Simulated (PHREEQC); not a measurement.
PHREEQC input (ion-association model, wateq4f.dat):

```
SOLUTION 1
  temp 90
  units mol/kgw
  pH 7 charge
  S(6) 0.0123
  Al 0.0082
  Cl 0.25
  Na 0.25
END
```

Output (species under 1e-10 mol/kgw left out):

```
Initial solution 1.

-----------------------------Solution composition------------------------------

	Elements           Molality       Moles

	Al                8.200e-03   8.200e-03
	Cl                2.500e-01   2.500e-01
	Na                2.500e-01   2.500e-01
	S(6)              1.230e-02   1.230e-02

----------------------------Description of solution----------------------------

                                       pH  =   3.242      Charge balance
                                       pe  =   4.000
                        Activity of water  =   0.991
                 Ionic strength (mol/kgw)  =   2.814e-01
                       Mass of water (kg)  =   1.000e+00
                 Total alkalinity (eq/kg)  =  -1.480e-14
                       Temperature (°C)  =  90.00
                  Electrical balance (eq)  =  -1.845e-14
 Percent error, 100*(Cat-|An|)/(Cat+|An|)  =  -0.00
                               Iterations  =  12
                                  Total H  = 1.110151e+02
                                  Total O  = 5.555674e+01

----------------------------Distribution of species----------------------------

                                               Log       Log       Log    mole V
   Species          Molality    Activity  Molality  Activity     Gamma  cm³/mol

   H+              7.527e-04   5.732e-04    -3.123    -3.242    -0.118      0.00
   OH-             9.948e-10   6.419e-10    -9.002    -9.192    -0.190     (0)
   H2O             5.551e+01   9.912e-01     1.744    -0.004     0.000     18.66
Al            8.200e-03
   AlSO4+          3.468e-03   2.338e-03    -2.460    -2.631    -0.171     (0)
   Al+3            3.443e-03   2.968e-04    -2.463    -3.528    -1.065     (0)
   AlOH+2          9.063e-04   2.130e-04    -3.043    -3.672    -0.629     (0)
   Al(OH)2+        2.050e-04   1.427e-04    -3.688    -3.845    -0.157     (0)
   Al(SO4)2-       1.752e-04   1.181e-04    -3.756    -3.928    -0.171     (0)
   AlHSO4+2        1.338e-06   3.258e-07    -5.873    -6.487    -0.614     (0)
   Al(OH)3         7.388e-07   7.883e-07    -6.131    -6.103     0.028     (0)
   Al(OH)4-        2.301e-08   1.551e-08    -7.638    -7.809    -0.171     (0)
Cl            2.500e-01
   Cl-             2.500e-01   1.629e-01    -0.602    -0.788    -0.186     (0)
Na            2.500e-01
   Na+             2.478e-01   1.718e-01    -0.606    -0.765    -0.159     (0)
   NaSO4-          2.163e-03   1.506e-03    -2.665    -2.822    -0.157     (0)
S(6)          1.230e-02
   SO4-2           5.753e-03   1.247e-03    -2.240    -2.904    -0.664     (0)
   AlSO4+          3.468e-03   2.338e-03    -2.460    -2.631    -0.171     (0)
   NaSO4-          2.163e-03   1.506e-03    -2.665    -2.822    -0.157     (0)
   HSO4-           5.647e-04   3.806e-04    -3.248    -3.420    -0.171     (0)
   Al(SO4)2-       1.752e-04   1.181e-04    -3.756    -3.928    -0.171     (0)
   AlHSO4+2        1.338e-06   3.258e-07    -5.873    -6.487    -0.614     (0)

------------------------------Saturation indices-------------------------------

  Phase               SI** log IAP   log K(363 K,   1 atm)

  Al(OH)3(a)       -1.14      6.19    7.32  Al(OH)3
  Basaluminite     -7.34     15.36   22.70  Al4(OH)10SO4
  Boehmite          1.30      6.19    4.89  AlOOH
  Diaspore          2.55      6.19    3.64  AlOOH
  Gibbsite          1.07      6.19    5.12  Al(OH)3
  H2(g)           -14.48    -17.86   -3.38  H2
  H2O(g)           -0.13     -0.00    0.13  H2O
  Halite           -3.26     -1.55    1.70  NaCl
  Jurbanite         0.04     -3.19   -3.23  AlOHSO4
  Mirabilite       -5.85     -4.47    1.38  Na2SO4:10H2O
  O2(g)           -36.32    -39.44   -3.11  O2
  Thenardite       -4.18     -4.43   -0.25  Na2SO4

**For a gas, SI = log10(fugacity). Fugacity = pressure * phi / 1 atm.
  For ideal gases, phi = 1.
```

This is a speciation only: nothing precipitates in the calculation. Examples of supersaturated solids here: Boehmite (slow to form), Gibbsite (slow to form). Others may be too. Away from 25 °C the constants follow the database's enthalpies or fits; those with neither stay at their 25 °C values. Rows of some solids may be left out of the saturation table. The pe isn't typed and stays at its default of 4, so the indices of metals, sulfur and redox gases mean little. Solids whose constants lack an enthalpy keep their 25 °C log K in the table.
